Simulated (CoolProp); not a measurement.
A single-stage vapour-compression cycle with R1123: evaporating at 215.15 K (dew point), condensing at 263.15 K (bubble point), superheat 5 K, subcooling 8 K, compressor efficiency 0.7, no pressure losses. Each further row changes one setting.

The numbers come from the reference Helmholtz-energy equation of state, Akasaka 2020 in CoolProp.

```
case                              cooling COP  pressure ratio  discharge temperature (K)  refrigerating effect (kJ/kg)  volumetric capacity (kJ/m³)
--------------------------------  -----------  --------------  -------------------------  ----------------------------  ---------------------------
as stated                                2.65            6.70                      311.2                           173                          964
evaporating temperature 220.15 K         3.10            5.26                      305.1                           176                         1230
condensing temperature 258.15 K          3.04            5.70                      303.1                           180                         1000
subcooling 13 K                          2.76            6.70                      311.2                           180                         1000
superheat 15 K                           2.63            6.70                      322.4                           181                          955
compressor efficiency 0.6                2.27            6.70                      322.8                           173                          964
```
